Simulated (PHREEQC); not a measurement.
Part of a PHREEQC output (ion-association model, wateq4f.dat) (species under 1e-09 mol/kgw left out):

```
Initial solution 1.

-----------------------------Solution composition------------------------------

	Elements           Molality       Moles

	C(4)              1.400e-02   1.400e-02
	K                 8.700e-03   8.700e-03
	Na                2.800e-02   2.800e-02
	P                 8.700e-03   8.700e-03

----------------------------Description of solution----------------------------

                                       pH  =   9.837      Charge balance
                                       pe  =   4.000
                        Activity of water  =   0.999
                 Ionic strength (mol/kgw)  =   4.846e-02
                       Mass of water (kg)  =   1.000e+00
                 Total alkalinity (eq/kg)  =   2.800e-02
                       Total CO2 (mol/kg)  =   1.400e-02
                       Temperature (°C)  =  20.00
                  Electrical balance (eq)  =  -1.399e-15
 Percent error, 100*(Cat-|An|)/(Cat+|An|)  =  -0.00
                               Iterations  =  10
                                  Total H  = 1.110299e+02
                                  Total O  = 5.558307e+01

----------------------------Distribution of species----------------------------

                                               Log       Log       Log    mole V
   Species          Molality    Activity  Molality  Activity     Gamma  cm³/mol

   OH-             5.724e-05   4.665e-05    -4.242    -4.331    -0.089     (0)
   H2O             5.551e+01   9.990e-01     1.744    -0.000     0.000     18.05
C(4)          1.400e-02
   HCO3-           8.711e-03   7.244e-03    -2.060    -2.140    -0.080     (0)
   CO3-2           4.388e-03   2.098e-03    -2.358    -2.678    -0.320     (0)
   NaCO3-          8.081e-04   6.720e-04    -3.093    -3.173    -0.080     (0)
   NaHCO3          8.955e-05   9.055e-05    -4.048    -4.043     0.005     (0)
   CO2             2.512e-06   2.540e-06    -5.600    -5.595     0.005     (0)
K             8.700e-03
   K+              8.635e-03   7.049e-03    -2.064    -2.152    -0.088     (0)
   KHPO4-          6.502e-05   5.407e-05    -4.187    -4.267    -0.080     (0)
Na            2.800e-02
   Na+             2.690e-02   2.223e-02    -1.570    -1.653    -0.083     (0)
   NaCO3-          8.081e-04   6.720e-04    -3.093    -3.173    -0.080     (0)
   NaHPO4-         2.051e-04   1.705e-04    -3.688    -3.768    -0.080     (0)
   NaHCO3          8.955e-05   9.055e-05    -4.048    -4.043     0.005     (0)
P             8.700e-03
   HPO4-2          8.358e-03   3.934e-03    -2.078    -2.405    -0.327     (0)
   NaHPO4-         2.051e-04   1.705e-04    -3.688    -3.768    -0.080     (0)
   KHPO4-          6.502e-05   5.407e-05    -4.187    -4.267    -0.080     (0)
   PO4-3           6.005e-05   1.102e-05    -4.221    -4.958    -0.736     (0)
   H2PO4-          1.140e-05   9.480e-06    -4.943    -5.023    -0.080     (0)

------------------------------Saturation indices-------------------------------

  Phase               SI** log IAP   log K(293 K,   1 atm)

  CO2(g)           -4.19     -5.60   -1.41  CO2
  H2(g)           -27.67    -30.80   -3.13  H2
  H2O(g)           -1.64     -0.00    1.64  H2O
  Nahcolite        -3.20     -3.79   -0.59  NaHCO3
  Natron           -4.48     -5.99   -1.51  Na2CO3:10H2O
  O2(g)           -29.56    -32.42   -2.85  O2
  Thermonatrite    -6.14     -5.98    0.16  Na2CO3:H2O
  Trona            -9.21     -9.78   -0.57  NaHCO3:Na2CO3:2H2O

**For a gas, SI = log10(fugacity). Fugacity = pressure * phi / 1 atm.
  For ideal gases, phi = 1.
```

### Question
What share of the Na does its main species hold, and what mean charge does dissolved Na carry?

### Answer
Na+ holds 96 % of the Na; over all its species the charge per Na is 0.92.

No solid was allowed to form. H3PO4, which wateq4f.dat lacks, is added to it with the constant of phreeqc.dat. Rows of some solids may be left out of the saturation table. The pe isn't typed and stays at its default of 4, so the indices of metals, sulfur and redox gases mean little.
